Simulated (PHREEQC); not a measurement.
A solution holds 0.06 mol/kgw Cu(NO3)2, 0.0014 mol/kgw HBF4, 8.8e-05 mol/kgw NaCl and 0.03 mol/kgw LiF, at 25 °C. Closed to the air; pH follows from the charge balance.

Model: ion-association model, wateq4f.dat, run in PHREEQC.

**Question.** Give the saturation index SI = log(IAP/K) of Cu(OH)2 (Cu(OH)2), CuF2:2H2O (CuF2:2H2O), Atacamite (Cu2(OH)3Cl), Tenorite (CuO), before anything precipitates. Which could form?

**Answer.** Cu(OH)2 -2.24; CuF2:2H2O -0.83; Atacamite -2.85; Tenorite -1.22. All of them are undersaturated. (pH 4.08.)

Real BF4- forms and hydrolyses slowly; the run takes it at equilibrium.
